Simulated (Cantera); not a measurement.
What does this Cantera script print?

```python
import numpy as np
import cantera as ct

gas_names = """
    NO2 Mg N
""".split()
cond_names = """
    MgO(s) MgO(L)
""".split()


# ... load() reads the species with a 1 bar reference pressure and builds the phases ...
species = {s.name: s for s in load("nasa_gas.yaml", gas_names) + load("nasa_condensed.yaml", cond_names)}
# Each term lists the table entries of one substance; the one whose range holds T is used.
reactions = {
    'NO2(g) + 2 Mg(g) = N(g) + 2 MgO':
        [(-1, ['NO2']), (-2, ['Mg']), (1, ['N']), (2, ['MgO(s)', 'MgO(L)'])],
}


def pick(names, T):
    return next(species[n] for n in names if species[n].thermo.min_temp <= T <= species[n].thermo.max_temp)


results = []
for label, terms in reactions.items():
    print(label)
    print("     T/K   dH/kJ  dS/(J/K)   dG/kJ   log10 K")
    for T in [850, 1050, 1250, 1450, 1650, 1850]:
        used = [(nu, pick(names, T)) for nu, names in terms]
        dH = sum(nu * s.thermo.h(T) for nu, s in used) / 1e6
        dS = sum(nu * s.thermo.s(T) for nu, s in used) / 1e3
        dG = dH - T * dS / 1e3
        logK = -dG * 1e6 / (ct.gas_constant * T * np.log(10))
        results.append((label, T, dH, dS, dG, logK, [s.name for _, s in used]))
        print(f"{T:8g} {dH:8.1f} {dS:8.1f} {dG:8.1f} {logK:8.2f}")
```

Output:

```
NO2(g) + 2 Mg(g) = N(g) + 2 MgO
     T/K   dH/kJ  dS/(J/K)   dG/kJ   log10 K
     850  -1043.8   -303.9   -785.5    48.27
    1050  -1038.1   -297.8   -725.4    36.08
    1250  -1032.3   -292.8   -666.3    27.84
    1450  -1026.3   -288.3   -608.2    21.91
    1650  -1020.2   -284.4   -551.0    17.44
    1850  -1014.0   -280.8   -494.4    13.96
```

Standard-state values (1 bar) from the NASA 1993 polynomials, evaluated with Cantera. Condensed species are held in their standard states even where they would react or evaporate.
